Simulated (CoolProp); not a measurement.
A single-stage vapour-compression cycle with the fluid: evaporating at 253.15 K (dew point), condensing at 313.15 K (bubble point), superheat 5 K, subcooling 8 K, compressor efficiency 0.9, no pressure losses. The same conditions are run with several fluids, on thermodynamics alone (safety and materials aside).

Values from CoolProp's reference Helmholtz-energy equation of state of each fluid (chlorine: Thol 2021; vinyl chloride: Thol 2022; R1123: Akasaka 2020; propylene: Lemmon 2013; hydrogen chloride: Thol 2018; hydrogen sulfide: Lemmon 2006).

```tsv
fluid	cooling COP	pressure ratio	discharge temperature (K)	refrigerating effect (kJ/kg)	volumetric capacity (kJ/m³)
chlorine	3.07	6.33	420.8	231	1430
vinyl chloride	3.22	7.71	366.1	286	667
R1123	2.62	5.26	337.7	117	2900
propylene	2.97	5.39	338.0	283	1830
hydrogen chloride	2.49	4.44	403.2	251	7510
hydrogen sulfide	2.95	5.24	402.4	388	3620
```
